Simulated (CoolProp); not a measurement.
A single-stage vapour-compression cycle with the fluid: evaporating at 231.15 K (dew point), condensing at 255.15 K (bubble point), superheat 0 K, subcooling 8 K, compressor efficiency 0.8, no pressure losses. The same conditions are run with several fluids, on thermodynamics alone (safety and materials aside).

The numbers come from the reference Helmholtz-energy equation of state of each fluid (R507A: Lemmon 2003; hydrogen sulfide: Lemmon 2006; R404A: Lemmon 2003; R142b: Lemmon 2006; C3F8 (R218): Lemmon 2006; R1234yf: Lemmon 2022) in CoolProp. Blends and air are pseudo-pure fits.

| fluid | cooling COP | pressure ratio | discharge temperature (K) | refrigerating effect (kJ/kg) | volumetric capacity (kJ/m³) |
|---|---|---|---|---|---|
| R507A | 7.37 | 2.67 | ___ | 173 | 1200 |
| hydrogen sulfide | 7.18 | ___ | 302.7 | 492 | 2150 |
| R404A | 7.14 | 2.77 | ___ | 177 | 1130 |
| R142b | 7.47 | 3.26 | 272.4 | 222 | 251 |
| C3F8 (R218) | 7.29 | 2.77 | 255.2 | 91.3 | 744 |
| R1234yf | 7.43 | 2.90 | 262.5 | ___ | ___ |

Problem. Some entries are withheld; supply them.

Solution. 
- R507A, discharge temperature (K): 266.0
- hydrogen sulfide, pressure ratio: 2.48
- R404A, discharge temperature (K): 267.4
- R1234yf, refrigerating effect (kJ/kg): 168
- R1234yf, volumetric capacity (kJ/m³): 579

The compression ends wet for: C3F8 (R218).
